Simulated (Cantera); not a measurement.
Input: 1 mol acetone, 0.44 mol O₂, 0.76 mol H₂, at 1027 °C and 29.0 bar.

These are equilibrium values from Cantera (NASA tables, ideal gas, pure condensed phases), not measurements of a reactor. Candidate condensed phases: C, C₆H₆, C₇H₈, C₈H₁₈, H₂O; 110 gas species. The feed counts by its element totals alone. Kinetics and transport are ignored.

Base state: H₂ 0.564, CO 0.304, CH₄ 0.0726, H₂O 0.0454, CO₂ 0.0139, C₂H₄ 1.53e-5, C₂H₆ 1.27e-5 (mole fractions); condensed: C(graphite).

Q: What changes in the equilibrium state with this change: temperature from 1027 °C to 852 °C?

A: 
```tsv
species	before	after
H₂	0.564	0.440
CO	0.304	0.187
CH₄	0.0726	0.162
H₂O	0.0454	0.153
CO₂	0.0139	0.0591
C₂H₄	1.53e-5	5.48e-6
C₂H₆	1.27e-5	2.80e-5
C(graphite), mol	1.05	1.33
```

Q: What changes in the equilibrium state with this change: pressure from 29.0 bar to 1.33 mbar?

A: 
| species | before | after |
|---|---|---|
| H₂ | 0.564 | 0.667 |
| CO | 0.304 | 0.333 |
| H | 1.54e-7 | 2.47e-5 |
| CH₄ | 0.0726 | 4.66e-6 |
| H₂O | 0.0454 | 2.70e-6 |
| CO₂ | 0.0139 | 7.66e-7 |
| C₂H₄ | 1.53e-5 | <1e-9 |
| C₂H₆ | 1.27e-5 | <1e-9 |
| C(graphite), mol | 1.05 | 1.12 |

Q: What changes in the equilibrium state with this change: O₂ from 0.44 to 0.092 mol?

A: 
```json
[
 {"species": "H₂", "before": "0.564", "after": "0.641"},
 {"species": "CO", "before": "0.304", "after": "0.221"},
 {"species": "CH₄", "before": "0.0726", "after": "0.0937"},
 {"species": "CO₂", "before": "0.0139", "after": "0.00730"},
 {"species": "H₂O", "before": "0.0454", "after": "0.0374"},
 {"species": "C₂H₆", "before": "1.27e-5", "after": "1.87e-5"},
 {"species": "C₂H₄", "before": "1.53e-5", "after": "1.97e-5"},
 {"species": "C(graphite), mol", "before": "1.05", "after": "1.60"}
]
```
